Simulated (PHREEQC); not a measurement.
PHREEQC input (ion-association model, phreeqc.dat):

```
SOLUTION 1
  temp 75
  units mmol/kgw
  pH 1.88
  pe 9
  Na 1.15
  K 3
  Ca 5.03
  Mg 2.13
  Cl 2.72
  S(6) 21.2
  F 0.066
  Zn 0.0196
  Cu(2) 0.113
END
```

Output (species under 1e-10 mol/kgw left out):

```
Initial solution 1.

-----------------------------Solution composition------------------------------

	Elements           Molality       Moles

	Ca                5.030e-03   5.030e-03
	Cl                2.720e-03   2.720e-03
	Cu(2)             1.130e-04   1.130e-04
	F                 6.600e-05   6.600e-05
	K                 3.000e-03   3.000e-03
	Mg                2.130e-03   2.130e-03
	Na                1.150e-03   1.150e-03
	S(6)              2.120e-02   2.120e-02
	Zn                1.960e-05   1.960e-05

----------------------------Description of solution----------------------------

                                       pH  =   1.880
                                       pe  =   9.000
    Specific Conductance (µS/cm,  75°C)  = 16035
                        Density (g/cm³)  =   0.97672
                               Volume (L)  =   1.02646
                        Activity of water  =   0.999
                 Ionic strength (mol/kgw)  =   3.854e-02
                       Mass of water (kg)  =   1.000e+00
                 Total alkalinity (eq/kg)  =  -2.933e-02
                       Temperature (°C)  =  75.00
                  Electrical balance (eq)  =   2.880e-03
 Percent error, 100*(Cat-|An|)/(Cat+|An|)  =   5.09
                               Iterations  =   7
                                  Total H  = 1.110418e+02
                                  Total O  = 5.559102e+01

----------------------------Distribution of species----------------------------

                                               Log       Log       Log    mole V
   Species          Molality    Activity  Molality  Activity     Gamma  cm³/mol

   H+              1.547e-02   1.318e-02    -1.811    -1.880    -0.069      0.00
   H2O             5.551e+01   9.992e-01     1.744    -0.000     0.000     18.48
Ca            5.030e-03
   Ca+2            3.712e-03   1.749e-03    -2.430    -2.757    -0.327    -18.03
   CaSO4           1.034e-03   1.043e-03    -2.985    -2.982     0.004      8.59
   CaHSO4+         2.842e-04   2.331e-04    -3.546    -3.632    -0.086     (0)
Cl            2.720e-03
   Cl-             2.717e-03   2.215e-03    -2.566    -2.655    -0.089     17.82
   CuCl+           2.399e-06   1.960e-06    -5.620    -5.708    -0.088     -6.62
   ZnCl+           3.137e-07   2.564e-07    -6.504    -6.591    -0.088     14.56
   CuCl2           3.673e-09   3.706e-09    -8.435    -8.431     0.004     64.77
   ZnCl2           7.002e-10   7.064e-10    -9.155    -9.151     0.004     45.04
Cu(2)         1.130e-04
   Cu+2            8.387e-05   4.040e-05    -4.076    -4.394    -0.317    -27.40
   CuSO4           2.673e-05   2.696e-05    -4.573    -4.569     0.004     16.71
   CuCl+           2.399e-06   1.960e-06    -5.620    -5.708    -0.088     -6.62
   CuCl2           3.673e-09   3.706e-09    -8.435    -8.431     0.004     64.77
   CuF+            1.636e-09   1.342e-09    -8.786    -8.872    -0.086     (0)
F             6.600e-05
   HF              6.436e-05   6.493e-05    -4.191    -4.188     0.004     13.82
   F-              1.516e-06   1.233e-06    -5.819    -5.909    -0.090     -2.17
   MgF+            1.214e-07   9.970e-08    -6.916    -7.001    -0.085    -11.20
   CuF+            1.636e-09   1.342e-09    -8.786    -8.872    -0.086     (0)
   NaF             6.558e-10   6.616e-10    -9.183    -9.179     0.004      8.38
   HF2-            4.234e-10   3.473e-10    -9.373    -9.459    -0.086     22.64
   ZnF+            2.366e-10   1.941e-10    -9.626    -9.712    -0.086     (0)
K             3.000e-03
   K+              2.897e-03   2.358e-03    -2.538    -2.627    -0.089     10.09
   KSO4-           1.027e-04   8.508e-05    -3.989    -4.070    -0.082     34.24
Mg            2.130e-03
   Mg+2            1.170e-03   5.636e-04    -2.932    -3.249    -0.317    -23.17
   MgSO4           9.597e-04   9.682e-04    -3.018    -3.014     0.004      6.94
   MgF+            1.214e-07   9.970e-08    -6.916    -7.001    -0.085    -11.20
Na            1.150e-03
   Na+             1.132e-03   9.327e-04    -2.946    -3.030    -0.084      0.23
   NaSO4-          1.800e-05   1.492e-05    -4.745    -4.826    -0.082     11.41
   NaF             6.558e-10   6.616e-10    -9.183    -9.179     0.004      8.38
S(6)          2.120e-02
   HSO4-           1.351e-02   1.108e-02    -1.869    -1.955    -0.086     41.58
   SO4-2           5.255e-03   2.432e-03    -2.279    -2.614    -0.335     16.33
   CaSO4           1.034e-03   1.043e-03    -2.985    -2.982     0.004      8.59
   MgSO4           9.597e-04   9.682e-04    -3.018    -3.014     0.004      6.94
   CaHSO4+         2.842e-04   2.331e-04    -3.546    -3.632    -0.086     (0)
   KSO4-           1.027e-04   8.508e-05    -3.989    -4.070    -0.082     34.24
   CuSO4           2.673e-05   2.696e-05    -4.573    -4.569     0.004     16.71
   NaSO4-          1.800e-05   1.492e-05    -4.745    -4.826    -0.082     11.41
   ZnSO4           5.113e-06   5.159e-06    -5.291    -5.287     0.004     17.05
   Zn(SO4)2-2      1.621e-07   7.335e-08    -6.790    -7.135    -0.344     12.27
Zn            1.960e-05
   Zn+2            1.401e-05   6.507e-06    -4.854    -5.187    -0.333    -27.66
   ZnSO4           5.113e-06   5.159e-06    -5.291    -5.287     0.004     17.05
   ZnCl+           3.137e-07   2.564e-07    -6.504    -6.591    -0.088     14.56
   Zn(SO4)2-2      1.621e-07   7.335e-08    -6.790    -7.135    -0.344     12.27
   ZnCl2           7.002e-10   7.064e-10    -9.155    -9.151     0.004     45.04
   ZnF+            2.366e-10   1.941e-10    -9.626    -9.712    -0.086     (0)

------------------------------Saturation indices-------------------------------

  Phase               SI** log IAP   log K(348 K,   1 atm)

  Fluorite         -4.34    -14.58  -10.23  CaF2
  Gypsum           -0.66     -5.37   -4.72  CaSO4:2H2O
  H2(g)           -21.96    -25.10   -3.13  H2
  H2O(g)           -0.42     -0.00    0.42  H2O
  Halite           -7.29     -5.68    1.60  NaCl
  O2(g)           -25.27    -28.37   -3.10  O2
  Sylvite          -6.40     -5.28    1.11  KCl
  Zn(OH)2(e)      -12.93     -1.43   11.50  Zn(OH)2

**For a gas, SI = log10(fugacity). Fugacity = pressure * phi / 1 atm.
  For ideal gases, phi = 1.
```

This is a speciation only: nothing precipitates in the calculation. Away from 25 °C the constants follow the database's enthalpies or fits; those with neither stay at their 25 °C values. Rows of some solids may be left out of the saturation table. Solids whose constants lack an enthalpy keep their 25 °C log K in the table.
